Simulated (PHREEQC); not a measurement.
A made-up water analysis in mmol/kgw, 25 °C, pH 6.8, pe 0.6:

| constituent | mmol/kgw |
|---|---|
| Na | 1.18 |
| K | 1.44 |
| Ca | 0.991 |
| Mg | 0.45 |
| Cl | 1.52 |
| S(6) | 0.59 |
| Alkalinity (meq/kgw) | 2.73 |
| Ba | 0.00242 |
| Sr | 0.0219 |
| F | 0.0229 |

Valence states are taken as typed.

Model: ion-association model, wateq4f.dat, run in PHREEQC.

Precipitation was switched off in this run.

Problem. Predict the charge-balance error.

Solution. charge-balance error 0.9 %.

Problem. In which forms is Ba present?

Solution. Ba+2 87 %, BaSO4 11 %, BaHCO3+ 1.6 % of the Ba.

The solution is supersaturated, for example in Barite, so a real one may precipitate; this is no full list.
